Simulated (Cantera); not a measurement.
Cantera run, input and output.

```python
import numpy as np
import cantera as ct

gas = ct.Solution("gri30.yaml")
gas.TP = 300, 52000
flame = ct.CounterflowDiffusionFlame(gas, width=0.02)
flame.fuel_inlet.X, flame.fuel_inlet.T = {'C2H6': 1, 'N2': 1}, 398
flame.oxidizer_inlet.X, flame.oxidizer_inlet.T = {'O2': 0.18, 'N2': 0.82}, 400
flame.set_refine_criteria(ratio=3, slope=0.12, curve=0.24, prune=0.03)
show = ['OH', 'H', 'NO', 'CO', 'C2H2']

rows = []
print(f"{'mdot':>8s}{'a_max':>10s}{'a_mean':>10s}{'Tmax/K':>9s}" + "".join(f"{s:>11s}" for s in show) + "   (peak mole fractions)")
for i, mdot in enumerate([0.13, 0.22, 0.36, 0.61, 1, 1.7, 2.8]):  # kg/m2/s on the oxidiser side
    flame.oxidizer_inlet.mdot, flame.fuel_inlet.mdot = mdot, 1.1 * mdot
    flame.solve(loglevel=0, auto=(i == 0))
    if flame.T.max() < max(398, 400) + 100:
        print(f"{mdot:8.3g}  no burning solution found from the previous one")
        break
    dT = np.abs(np.gradient(flame.T, flame.grid))
    rows.append([flame.strain_rate("max"), flame.strain_rate("mean"), flame.T.max(),
                 *(flame.X[gas.species_index(s)].max() for s in show), max(dT[0], dT[-1]) / dT.max()])
    print(f"{mdot:8.3g}{rows[-1][0]:10.1f}{rows[-1][1]:10.1f}{rows[-1][2]:9.1f}" + "".join(f"{x:11.3e}" for x in rows[-1][3:-1]))
```

Result:

```
    mdot     a_max    a_mean   Tmax/K         OH          H         NO         CO       C2H2   (peak mole fractions)
    0.13     164.4      30.1   1775.5  4.187e-03  4.333e-03  1.057e-04  4.264e-02  1.998e-02
    0.22     259.0      51.0   1744.1  3.913e-03  4.477e-03  8.108e-05  4.373e-02  1.700e-02
    0.36     399.1      83.5   1706.1  3.493e-03  4.387e-03  5.371e-05  4.560e-02  1.348e-02
    0.61     634.4     141.4   1646.3  2.770e-03  3.795e-03  2.285e-05  4.914e-02  8.552e-03
       1  no burning solution found from the previous one
```

Computed with Cantera and GRI-Mech 3.0 (53 species, 325 reactions). GRI-Mech 3.0 has no aromatics or soot, which form on the fuel side of real flames. The maximum strain rate includes the flame's own expansion and is several times the mean. A flux with no burning solution from the previous one only brackets extinction.
